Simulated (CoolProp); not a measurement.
A single-stage vapour-compression cycle with the fluid: evaporating at 301.15 K (dew point), condensing at 370.15 K (bubble point), superheat 5 K, subcooling 2 K, compressor efficiency 0.7, no pressure losses. The same conditions are run with several fluids, on thermodynamics alone (safety and materials aside).

Computed with CoolProp (reference Helmholtz-energy equation of state of each fluid (1-butene: Lemmon 2005; n-butane: Bücker 2006; methanol: de Reuck 1993; R141b: Lemmon 2006; n-perfluoropentane: Gao 2022; isobutane: Bücker 2006)).

| fluid | cooling COP | pressure ratio | discharge temperature (K) | refrigerating effect (kJ/kg) | volumetric capacity (kJ/m³) |
|---|---|---|---|---|---|
| 1-butene | 1.99 | 5.19 | 382.8 | 194 | 1520 |
| n-butane | 1.94 | 5.39 | 375.2 | 187 | 1230 |
| methanol | 2.52 | 16.2 | 537.9 | 991 | 252 |
| R141b | 2.34 | 7.22 | 391.3 | 147 | 613 |
| n-perfluoropentane | 0.974 | 7.45 | 370.1 | 19.7 | 226 |
| isobutane | 1.75 | 4.91 | 374.9 | 151 | 1470 |

The compression ends wet for: n-perfluoropentane.
